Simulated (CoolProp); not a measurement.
The fluid at 512.6 K and 1.12 MPa expands adiabatically to 0.155 MPa with isentropic efficiency 1. The same conditions are run with several fluids, on thermodynamics alone (safety and materials aside).

The numbers come from the reference Helmholtz-energy equation of state of each fluid (toluene: Lemmon 2006; diethyl ether: Thol 2014; normal hydrogen: Leachman 2009; n-butane: Bücker 2006; sulfur hexafluoride: Guder 2009) in CoolProp.

Question: Rank toluene, diethyl ether, normal hydrogen, n-butane, sulfur hexafluoride by work (kJ/kg), highest first.

Answer: normal hydrogen (3200), n-butane (133), diethyl ether (103), toluene (78.3), sulfur hexafluoride (53.6)

```json
[
 {"fluid": "toluene", "final temperature (K)": "455.2", "final density (kg/m³)": "3.91"},
 {"fluid": "diethyl ether", "final temperature (K)": "459.5", "final density (kg/m³)": "3.05"},
 {"fluid": "normal hydrogen", "final temperature (K)": "291.4", "final density (kg/m³)": "0.129"},
 {"fluid": "n-butane", "final temperature (K)": "454.5", "final density (kg/m³)": "2.41"},
 {"fluid": "sulfur hexafluoride", "final temperature (K)": "448.5", "final density (kg/m³)": "6.09"}
]
```
